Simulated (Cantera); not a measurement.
Mixture: C2H4 : O2 : N2 = 1 : 2.14 : 8.06 (molar parts), equivalence ratio 1.4, at 5.20 bar, adiabatic and at constant volume. Ignition delay is the time to a rise of 400 K.

Cantera simulation using GRI-Mech 3.0 (53 species, 325 reactions); the numbers are that mechanism's predictions, not measurements. GRI-Mech 3.0 was tuned for natural gas; its chemistry of ethylene as a main component is partial and can be far from experiment. Where the delays flatten at high temperature, the 400 K rule measures the pace of heat release, not the induction time.

Q: Predict: delay at 1300 K; delay at 1450 K; delay at 1600 K; delay at 1750 K; delay at 1900 K; apparent activation energy between 1750 and 1900 K.

A: 
| Property | Result |
|---|---|
| delay at 1300 K | 78.0 µs |
| delay at 1450 K | 10.3 µs |
| delay at 1600 K | 4.31 µs |
| delay at 1750 K | 2.49 µs |
| delay at 1900 K | 1.64 µs |
| apparent activation energy between 1750 and 1900 K | 76 kJ/mol |
